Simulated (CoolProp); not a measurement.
A single-stage vapour-compression cycle with the fluid: evaporating at 298.15 K (dew point), condensing at 347.15 K (bubble point), superheat 10 K, subcooling 2 K, compressor efficiency 0.9, no pressure losses. The same conditions are run with several fluids, on thermodynamics alone (safety and materials aside).

Computed with CoolProp (reference Helmholtz-energy equation of state of each fluid (1,2-dichloroethane: Thol 2015; n-perfluorobutane: Gao 2022; R1224YDZ: Akasaka 2023; R1234yf: Lemmon 2022; cyclopropane: Polt 1992; R114: Platzer 1990)). The equations of Platzer and Polt are older, rougher fits.

Problem. Rank 1,2-dichloroethane, n-perfluorobutane, R1224YDZ, R1234yf, cyclopropane, R114 by cooling COP, highest first.

Solution. 1,2-dichloroethane (4.89), R1224YDZ (4.33), cyclopropane (4.29), R114 (4.17), R1234yf (3.50), n-perfluorobutane (3.10)

```json
[
 {"fluid": "1,2-dichloroethane", "pressure ratio": "7.09", "discharge temperature (K)": "380.5", "refrigerating effect (kJ/kg)": "301", "volumetric capacity (kJ/m³)": "123"},
 {"fluid": "n-perfluorobutane", "pressure ratio": "3.77", "discharge temperature (K)": "347.1", "refrigerating effect (kJ/kg)": "40.8", "volumetric capacity (kJ/m³)": "1110"},
 {"fluid": "R1224YDZ", "pressure ratio": "4.30", "discharge temperature (K)": "350.6", "refrigerating effect (kJ/kg)": "116", "volumetric capacity (kJ/m³)": "1050"},
 {"fluid": "R1234yf", "pressure ratio": "3.26", "discharge temperature (K)": "355.7", "refrigerating effect (kJ/kg)": "83.8", "volumetric capacity (kJ/m³)": "2990"},
 {"fluid": "cyclopropane", "pressure ratio": "3.10", "discharge temperature (K)": "371.2", "refrigerating effect (kJ/kg)": "303", "volumetric capacity (kJ/m³)": "4070"},
 {"fluid": "R114", "pressure ratio": "3.79", "discharge temperature (K)": "347.1", "refrigerating effect (kJ/kg)": "86.5", "volumetric capacity (kJ/m³)": "1320"}
]
```

The compression ends wet for: n-perfluorobutane; R114.
